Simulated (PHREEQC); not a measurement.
Part of a PHREEQC output (ion-association model, phreeqc.dat) (species under 1e-09 mol/kgw left out):

```
Initial solution 1.

-----------------------------Solution composition------------------------------

	Elements           Molality       Moles

	Cl                1.400e-02   1.400e-02
	F                 1.600e-03   1.600e-03

----------------------------Description of solution----------------------------

                                       pH  =   1.896      Charge balance
                                       pe  =   4.000
    Specific Conductance (µS/cm,  25°C)  = 5525
                        Density (g/cm³)  =   0.99731
                               Volume (L)  =   1.00324
                        Activity of water  =   0.999
                 Ionic strength (mol/kgw)  =   1.409e-02
                       Mass of water (kg)  =   1.000e+00
                 Total alkalinity (eq/kg)  =  -1.560e-02
                       Temperature (°C)  =  25.00
                  Electrical balance (eq)  =   1.168e-12
 Percent error, 100*(Cat-|An|)/(Cat+|An|)  =   0.00
                               Iterations  =   9
                                  Total H  = 1.110280e+02
                                  Total O  = 5.550622e+01

----------------------------Distribution of species----------------------------

                                               Log       Log       Log    mole V
   Species          Molality    Activity  Molality  Activity     Gamma  cm³/mol

   H+              1.409e-02   1.271e-02    -1.851    -1.896    -0.045      0.00
   H2O             5.551e+01   9.995e-01     1.744    -0.000     0.000     18.07
Cl            1.400e-02
   Cl-             1.400e-02   1.240e-02    -1.854    -1.907    -0.053     18.16
F             1.600e-03
   HF              1.509e-03   1.514e-03    -2.821    -2.820     0.001     12.50
   F-              8.980e-05   7.944e-05    -4.047    -4.100    -0.053     -1.23
   HF2-            5.201e-07   4.615e-07    -6.284    -6.336    -0.052     22.14

------------------------------Saturation indices-------------------------------

  Phase               SI** log IAP   log K(298 K,   1 atm)

  H2(g)           -11.84    -14.94   -3.10  H2
  H2O(g)           -1.50     -0.00    1.50  H2O
  O2(g)           -59.60    -62.50   -2.89  O2

**For a gas, SI = log10(fugacity). Fugacity = pressure * phi / 1 atm.
  For ideal gases, phi = 1.
```

Q: What share of the F does its main species hold, and what mean charge does dissolved F carry?

A: HF holds 94 % of the F; over all its species the charge per F is -0.06.

Precipitation was switched off in this run. Rows of some solids may be left out of the saturation table. The pe isn't typed and stays at its default of 4, so the indices of metals, sulfur and redox gases mean little.
